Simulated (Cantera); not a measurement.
Feed: 1 mol CH3SiCl3, a varied amount of H2, equilibrated at 1.33 mbar.

Method: chemical equilibrium by Gibbs-energy minimisation in Cantera with the NASA 1993 tables (ideal gas, pure condensed phases). Candidate condensed phases: C, C6H6, C7H8, C8H18, Si, SiC; 109 gas species. The feed counts by its element totals alone. The tables' values for SiCl3 are old estimates. Kinetics and transport are ignored.

Question: What condenses at these points (T in °C, n(H2) in mol): (2127, 23); (1627, 500); (1627, 6.6); (1627, 930); (1827, 78); (1627, 12); (1827, 500)?

Answer: 
| T (°C) | n(H2) in mol | condensed phases | Si condensed (%) |
|---|---|---|---|
| 2127 | 23 | C | 0.0 |
| 1627 | 500 | SiC | 75.0 |
| 1627 | 6.6 | C + SiC | 88.2 |
| 1627 | 930 | SiC | 54.0 |
| 1827 | 78 | C + SiC | 19.0 |
| 1627 | 12 | C + SiC | 92.5 |
| 1827 | 500 | gas only | 0.0 |
